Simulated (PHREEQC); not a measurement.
PHREEQC input (ion-association model, phreeqc.dat):

```
SOLUTION 1
  temp 63
  units mol/kgw
  pH 7 charge
  Cl 0.581292
  Cu(2) 0.29
  Fe(3) 6.4e-05
END
```

Output (species under 1e-12 mol/kgw left out):

```
Initial solution 1.

-----------------------------Solution composition------------------------------

	Elements           Molality       Moles

	Cl                5.813e-01   5.813e-01
	Cu(2)             2.900e-01   2.900e-01
	Fe(3)             6.400e-05   6.400e-05

----------------------------Description of solution----------------------------

                                       pH  =   3.057      Charge balance
                                       pe  =   4.000
    Specific Conductance (µS/cm,  63°C)  = 54971
                        Density (g/cm³)  =   1.01531
                               Volume (L)  =   1.02338
                        Activity of water  =   0.988
                 Ionic strength (mol/kgw)  =   5.180e-01
                       Mass of water (kg)  =   1.000e+00
                 Total alkalinity (eq/kg)  =  -1.228e-03
                       Temperature (°C)  =  63.00
                  Electrical balance (eq)  =  -3.194e-16
 Percent error, 100*(Cat-|An|)/(Cat+|An|)  =  -0.00
                               Iterations  =  10
                                  Total H  = 1.110137e+02
                                  Total O  = 5.550629e+01

----------------------------Distribution of species----------------------------

                                               Log       Log       Log    mole V
   Species          Molality    Activity  Molality  Activity     Gamma  cm³/mol

   H+              1.169e-03   8.773e-04    -2.932    -3.057    -0.125      0.00
   OH-             2.091e-10   1.276e-10    -9.680    -9.894    -0.214     -2.53
   H2O             5.551e+01   9.883e-01     1.744    -0.005     0.000     18.35
Cl            5.813e-01
   Cl-             3.964e-01   2.489e-01    -0.402    -0.604    -0.202     18.84
   CuCl+           1.521e-01   9.568e-02    -0.818    -1.019    -0.201     -4.19
   CuCl2           1.634e-02   1.841e-02    -1.787    -1.735     0.052     59.52
   CuCl3-          4.696e-05   2.954e-05    -4.328    -4.530    -0.201     (0)
   FeCl+2          1.398e-05   2.681e-06    -4.854    -5.572    -0.717     (0)
   FeCl2+          1.547e-06   1.024e-06    -5.810    -5.990    -0.179     (0)
   CuCl4-2         4.193e-07   8.041e-08    -6.377    -7.095    -0.717     (0)
   FeCl3           2.262e-08   2.549e-08    -7.645    -7.594     0.052     (0)
Cu(2)         2.900e-01
   CuCl+           1.521e-01   9.568e-02    -0.818    -1.019    -0.201     -4.19
   Cu+2            1.215e-01   2.742e-02    -0.915    -1.562    -0.647    -25.90
   CuCl2           1.634e-02   1.841e-02    -1.787    -1.735     0.052     59.52
   CuCl3-          4.696e-05   2.954e-05    -4.328    -4.530    -0.201     (0)
   Cu2(OH)2+2      4.490e-06   1.186e-06    -5.348    -5.926    -0.578     (0)
   CuOH+           4.911e-07   3.089e-07    -6.309    -6.510    -0.201     (0)
   CuCl4-2         4.193e-07   8.041e-08    -6.377    -7.095    -0.717     (0)
   Cu(OH)2         6.453e-10   7.271e-10    -9.190    -9.138     0.052     (0)
Fe(3)         6.400e-05
   FeOH+2          3.381e-05   6.483e-06    -4.471    -5.188    -0.717     (0)
   FeCl+2          1.398e-05   2.681e-06    -4.854    -5.572    -0.717     (0)
   Fe(OH)2+        1.290e-05   8.684e-06    -4.890    -5.061    -0.172     (0)
   Fe+3            1.626e-06   1.225e-07    -5.789    -6.912    -1.123     (0)
   FeCl2+          1.547e-06   1.024e-06    -5.810    -5.990    -0.179     (0)
   Fe2(OH)2+4      5.779e-08   2.810e-10    -7.238    -9.551    -2.313     (0)
   FeCl3           2.262e-08   2.549e-08    -7.645    -7.594     0.052     (0)
   Fe(OH)3         4.861e-09   5.476e-09    -8.313    -8.262     0.052     (0)
   Fe3(OH)4+5      9.356e-11   2.274e-14   -10.029   -13.643    -3.614     (0)

------------------------------Saturation indices-------------------------------

  Phase               SI** log IAP   log K(336 K,   1 atm)

  Fe(OH)3(a)       -2.65      2.24    4.89  Fe(OH)3
  Goethite          4.45      2.25   -2.20  FeOOH
  H2(g)           -14.27    -17.41   -3.14  H2
  H2O(g)           -0.65     -0.01    0.65  H2O
  Hematite         11.07      4.50   -6.56  Fe2O3
  O2(g)           -43.62    -46.69   -3.07  O2

**For a gas, SI = log10(fugacity). Fugacity = pressure * phi / 1 atm.
  For ideal gases, phi = 1.
```

This is a speciation only: nothing precipitates in the calculation. Saturation is exceeded, for instance for Hematite (slow to form), Goethite (slow to form); the values hold only as long as no solid forms. Complexes and solids missing from the database can't appear. At this temperature some constants are extrapolated from 25 °C, and those without enthalpy data are left unchanged. Rows of some solids may be left out of the saturation table. The pe isn't typed and stays at its default of 4, so the indices of metals, sulfur and redox gases mean little. The printed conductance leaves out ions that have no diffusion coefficient in the database. Solids whose constants lack an enthalpy keep their 25 °C log K in the table.
